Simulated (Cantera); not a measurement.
A perfectly stirred reactor is fed with C2H4 : O2 : N2 = 1 : 3.19 : 12 (molar parts), equivalence ratio 0.94, at 6380 Torr; it is adiabatic with a 350 K inlet, and is followed from long to short residence time, starting on the burning branch (τ in s: 0.3, 0.096, 0.03, 0.0096, 0.003, 0.00096, 0.00031, 9.7e-05, 3.1e-05, 9.7e-06).

Detailed kinetics in Cantera: GRI-Mech 3.0 (53 species, 325 reactions). GRI-Mech 3.0 was tuned for natural gas; its chemistry of ethylene as a main component is partial and can be far from experiment.

Problem. Predict: blow-out, bracketed by the residence times tried; x(C2H4) at τ = 0.300 s; x(O2) at τ = 0.300 s; x(NO2) at τ = 0.300 s; x(NO) at τ = 0.300 s; x(H2O2) at τ = 0.300 s; x(C2H4) at τ = 0.960 ms; x(O2) at τ = 0.960 ms; x(NO2) at τ = 0.960 ms; x(NO) at τ = 0.960 ms; x(H2O2) at τ = 0.960 ms.

Solution. 
```json
{
 "blow_out_bracketed_by_the_residence_times_tried": "burning at 9.70 µs, the shortest tried",
 "x(C2H4) at τ = 0.300 s": "6.93e-8",
 "x(O2) at τ = 0.300 s": "0.0131",
 "x(NO2) at τ = 0.300 s": "3.18e-6",
 "x(NO) at τ = 0.300 s": "0.00446",
 "x(H2O2) at τ = 0.300 s": "2.30e-7",
 "x(C2H4) at τ = 0.960 ms": "1.49e-5",
 "x(O2) at τ = 0.960 ms": "0.0178",
 "x(NO2) at τ = 0.960 ms": "7.67e-7",
 "x(NO) at τ = 0.960 ms": "0.000736",
 "x(H2O2) at τ = 0.960 ms": "3.26e-7"
}
```
